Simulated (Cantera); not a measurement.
Feed: 1 mol CH3F, 0.27 mol Si, 0.26 mol H2.

Cantera equilibrium calculation (NASA polynomials, part measured and part estimated; ideal gas, pure solids and liquids). Candidate condensed phases: C, C6H6, C7H8, C8H18, Si, SiC; 113 gas species. The tables' values for SiF2, SiF3 are old estimates. Equilibrium is a limit: real reactors are often held back by kinetics, nucleation or transport.

Question: What condenses at these points (T in K, P in Pa): (1523, 2200); (1823, 6.8); (1823, 100000); (1423, 2200); (1323, 2200)?

Answer: 
```json
[
 {"T (K)": "1523", "P in Pa": "2200", "condensed phases": "C + SiC", "Si condensed (%)": "7.5"},
 {"T (K)": "1823", "P in Pa": "6.8", "condensed phases": "C", "Si condensed (%)": "0.0"},
 {"T (K)": "1823", "P in Pa": "100000", "condensed phases": "C + SiC", "Si condensed (%)": "4.5"},
 {"T (K)": "1423", "P in Pa": "2200", "condensed phases": "C + SiC", "Si condensed (%)": "7.6"},
 {"T (K)": "1323", "P in Pa": "2200", "condensed phases": "C + SiC", "Si condensed (%)": "7.5"}
]
```
